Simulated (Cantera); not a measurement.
An isothermal, constant-pressure homogeneous reactor starts with C2H6 : O2 : N2 = 0.0054 : 0.018 : 1 (molar parts), equivalence ratio 1.1, at 1525 K and 1.10 bar.

Detailed kinetics in Cantera: GRI-Mech 3.0 (53 species, 325 reactions). The temperature is held fixed by assumption; the heat of reaction is taken as removed at once.

x: mole fraction; the columns are a selection and need not sum to one.

```csv
t (s),x C2H6,x O2,x C2H2,x CH3,x H2O2,x NO,x CH2
2.00e-5,0.00514,0.0176,1.32e-8,0.000186,2.61e-10,1.44e-12,5.46e-8
6.83e-5,0.00364,0.0172,2.37e-5,0.000443,6.61e-8,___,1.56e-6
0.000233,2.87e-6,0.00909,0.000508,9.69e-5,5.86e-8,___,1.12e-5
0.000795,<1e-12,0.00245,<1e-12,<1e-12,9.84e-8,___,<1e-12
0.00271,<1e-12,0.00107,<1e-12,<1e-12,5.15e-8,1.34e-5,<1e-12
0.00926,<1e-12,0.000348,<1e-12,<1e-12,1.71e-8,1.43e-5,<1e-12
0.0316,<1e-12,6.65e-5,<1e-12,<1e-12,3.38e-9,1.45e-5,<1e-12
0.108,<1e-12,5.28e-6,<1e-12,<1e-12,2.78e-10,1.44e-5,<1e-12
0.368,<1e-12,2.52e-7,<1e-12,<1e-12,1.27e-11,1.43e-5,<1e-12
1.26,<1e-12,1.65e-8,<1e-12,<1e-12,<1e-12,1.41e-5,<1e-12
4.29,<1e-12,4.05e-9,<1e-12,<1e-12,<1e-12,1.38e-5,<1e-12
14.6,<1e-12,3.74e-9,<1e-12,<1e-12,<1e-12,1.30e-5,<1e-12
50.0,<1e-12,3.64e-9,<1e-12,<1e-12,<1e-12,___,<1e-12
```

Problem. What belongs in the gaps?

Solution. 
- 6.83e-5, x NO: 2.84e-9
- 0.000233, x NO: 1.00e-6
- 0.000795, x NO: 1.00e-5
- 50.0, x NO: 1.08e-5
